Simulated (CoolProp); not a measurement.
20 sccm (0 °C, 1 atm) of nitrogen bubbles through liquid acetone at 295.1 K and leaves saturated at a total pressure of 0.15 MPa (ideal gas phase). Each further row changes one setting.

Values from CoolProp's reference Helmholtz-energy equation of state, Lemmon 2006. It is a short technical equation, of lower accuracy than the large ones.

```csv
case,vapour pressure (kPa),mole fraction of vapour,delivery (mg/min),delivery (sccm),change of delivery for a bath 1 K warmer (%)
as stated,26.9,0.179,11.3,4.37,5.5
bath temperature 300.1 K,…,…,14.8,…,…
total pressure 0.3 MPa,26.9,…,5.10,…,5.0
```

Problem. Complete the blanks.

Solution. 
- bath temperature 300.1 K, vapour pressure (kPa): 33.4
- bath temperature 300.1 K, mole fraction of vapour: 0.223
- bath temperature 300.1 K, delivery (sccm): 5.73
- bath temperature 300.1 K, change of delivery for a bath 1 K warmer (%): 5.6
- total pressure 0.3 MPa, mole fraction of vapour: 0.0897
- total pressure 0.3 MPa, delivery (sccm): 1.97
